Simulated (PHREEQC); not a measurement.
Part of a PHREEQC output (ion-association model, phreeqc.dat) (species under 1e-09 mol/kgw left out):

```
Initial solution 1.

-----------------------------Solution composition------------------------------

	Elements           Molality       Moles

	Al                1.550e-04   1.550e-04
	Ca                7.970e-03   7.970e-03
	Cl                2.400e-03   2.400e-03
	Cu(2)             2.120e-04   2.120e-04
	F                 8.870e-05   8.870e-05
	K                 1.600e-03   1.600e-03
	Mg                2.930e-04   2.930e-04
	Mn(2)             2.170e-05   2.170e-05
	Na                2.662e-03   2.662e-03  Charge balance
	S(6)              1.010e-02   1.010e-02

----------------------------Description of solution----------------------------

                                       pH  =   3.220
                                       pe  =   8.000
    Specific Conductance (µS/cm,  25°C)  = 2138
                        Density (g/cm³)  =   0.99848
                               Volume (L)  =   1.00305
                        Activity of water  =   1.000
                 Ionic strength (mol/kgw)  =   3.119e-02
                       Mass of water (kg)  =   1.000e+00
                 Total alkalinity (eq/kg)  =  -9.681e-04
                       Temperature (°C)  =  25.00
                  Electrical balance (eq)  =  -1.041e-17
 Percent error, 100*(Cat-|An|)/(Cat+|An|)  =  -0.00
                               Iterations  =  12
                                  Total H  = 1.110134e+02
                                  Total O  = 5.554662e+01

----------------------------Distribution of species----------------------------

                                               Log       Log       Log    mole V
   Species          Molality    Activity  Molality  Activity     Gamma  cm³/mol

   H+              6.905e-04   6.026e-04    -3.161    -3.220    -0.059      0.00
   H2O             5.551e+01   9.996e-01     1.744    -0.000     0.000     18.07
Al            1.550e-04
   AlSO4+          6.021e-05   5.108e-05    -4.220    -4.292    -0.071     (0)
   AlF+2           5.908e-05   3.141e-05    -4.229    -4.503    -0.274     (0)
   Al+3            1.425e-05   4.180e-06    -4.846    -5.379    -0.533    -41.54
   AlF2+           1.385e-05   1.183e-05    -4.858    -4.927    -0.069     (0)
   Al(SO4)2-       7.357e-06   6.242e-06    -5.133    -5.205    -0.071     (0)
   AlOH+2          1.296e-07   6.888e-08    -6.888    -7.162    -0.274    -27.37
   AlF3            1.111e-07   1.119e-07    -6.954    -6.951     0.003     (0)
   AlHSO4+2        5.286e-09   2.729e-09    -8.277    -8.564    -0.287     (0)
   Al(OH)2+        1.049e-09   8.956e-10    -8.979    -9.048    -0.069     (0)
Ca            7.970e-03
   Ca+2            5.840e-03   3.107e-03    -2.234    -2.508    -0.274    -17.73
   CaSO4           2.120e-03   2.135e-03    -2.674    -2.671     0.003      7.50
   CaHSO4+         9.975e-06   8.456e-06    -5.001    -5.073    -0.072     (0)
Cl            2.400e-03
   Cl-             2.399e-03   2.024e-03    -2.620    -2.694    -0.074     18.21
   CuCl+           5.177e-07   4.375e-07    -6.286    -6.359    -0.073      0.78
   MnCl+           8.266e-08   7.038e-08    -7.083    -7.153    -0.070     -2.99
Cu(2)         2.120e-04
   Cu+2            1.486e-04   8.030e-05    -3.828    -4.095    -0.267    -26.22
   CuSO4           6.290e-05   6.335e-05    -4.201    -4.198     0.003     13.09
   CuCl+           5.177e-07   4.375e-07    -6.286    -6.359    -0.073      0.78
   CuOH+           1.576e-09   1.332e-09    -8.802    -8.875    -0.073     (0)
   CuF+            1.295e-09   1.098e-09    -8.888    -8.959    -0.072     (0)
F             8.870e-05
   AlF+2           5.908e-05   3.141e-05    -4.229    -4.503    -0.274     (0)
   AlF2+           1.385e-05   1.183e-05    -4.858    -4.927    -0.069     (0)
   F-              8.928e-07   7.515e-07    -6.049    -6.124    -0.075     -1.18
   HF              6.742e-07   6.791e-07    -6.171    -6.168     0.003     12.50
   AlF3            1.111e-07   1.119e-07    -6.954    -6.951     0.003     (0)
   MgF+            6.239e-09   5.293e-09    -8.205    -8.276    -0.071    -10.47
   CuF+            1.295e-09   1.098e-09    -8.888    -8.959    -0.072     (0)
K             1.600e-03
   K+              1.558e-03   1.313e-03    -2.807    -2.882    -0.074      9.13
   KSO4-           4.175e-05   3.565e-05    -4.379    -4.448    -0.069     34.24
Mg            2.930e-04
   Mg+2            1.971e-04   1.066e-04    -3.705    -3.972    -0.267    -21.42
   MgSO4           9.588e-05   9.658e-05    -4.018    -4.015     0.003      5.84
   MgF+            6.239e-09   5.293e-09    -8.205    -8.276    -0.071    -10.47
Mn(2)         2.170e-05
   Mn+2            1.579e-05   8.536e-06    -4.802    -5.069    -0.267    -19.09
   MnSO4           5.823e-06   5.865e-06    -5.235    -5.232     0.003     22.54
   MnCl+           8.266e-08   7.038e-08    -7.083    -7.153    -0.070     -2.99
Na            2.662e-03
   Na+             2.612e-03   2.222e-03    -2.583    -2.653    -0.070     -1.27
   NaSO4-          5.039e-05   4.302e-05    -4.298    -4.366    -0.069     15.01
S(6)          1.010e-02
   SO4-2           7.372e-03   3.864e-03    -2.132    -2.413    -0.281     15.06
   CaSO4           2.120e-03   2.135e-03    -2.674    -2.671     0.003      7.50
   HSO4-           2.671e-04   2.264e-04    -3.573    -3.645    -0.072     40.41
   MgSO4           9.588e-05   9.658e-05    -4.018    -4.015     0.003      5.84
   CuSO4           6.290e-05   6.335e-05    -4.201    -4.198     0.003     13.09
   AlSO4+          6.021e-05   5.108e-05    -4.220    -4.292    -0.071     (0)
   NaSO4-          5.039e-05   4.302e-05    -4.298    -4.366    -0.069     15.01
   KSO4-           4.175e-05   3.565e-05    -4.379    -4.448    -0.069     34.24
   CaHSO4+         9.975e-06   8.456e-06    -5.001    -5.073    -0.072     (0)
   Al(SO4)2-       7.357e-06   6.242e-06    -5.133    -5.205    -0.071     (0)
   MnSO4           5.823e-06   5.865e-06    -5.235    -5.232     0.003     22.54
   AlHSO4+2        5.286e-09   2.729e-09    -8.277    -8.564    -0.287     (0)

------------------------------Saturation indices-------------------------------

  Phase               SI** log IAP   log K(298 K,   1 atm)

  Al(OH)3(a)       -6.52      4.28   10.80  Al(OH)3
  Alunite          -3.13     -4.53   -1.40  KAl3(SO4)2(OH)6
  Fluorite         -4.16    -14.76  -10.60  CaF2
  Gibbsite         -3.83      4.28    8.11  Al(OH)3
  Gypsum           -0.34     -4.92   -4.58  CaSO4:2H2O
  H2(g)           -22.49    -25.59   -3.10  H2
  H2O(g)           -1.50     -0.00    1.50  H2O
  Halite           -6.92     -5.35    1.57  NaCl
  Hausmannite     -34.48     26.55   61.03  Mn3O4
  Manganite       -12.75     12.59   25.34  MnOOH
  O2(g)           -38.31    -41.20   -2.89  O2
  Pyrochroite     -13.83      1.37   15.20  Mn(OH)2
  Pyrolusite      -17.57     23.81   41.38  MnO2:H2O
  Sylvite          -6.48     -5.58    0.90  KCl

**For a gas, SI = log10(fugacity). Fugacity = pressure * phi / 1 atm.
  For ideal gases, phi = 1.
```

**Question.** What share of the Mn does its main species hold, and what mean charge does dissolved Mn carry?

**Answer.** Mn+2 holds 73 % of the Mn; over all its species the charge per Mn is 1.46.

Precipitation was switched off in this run. Fluoro complexes past AlF4- and FeF3 are missing from the database. Rows of some solids may be left out of the saturation table.
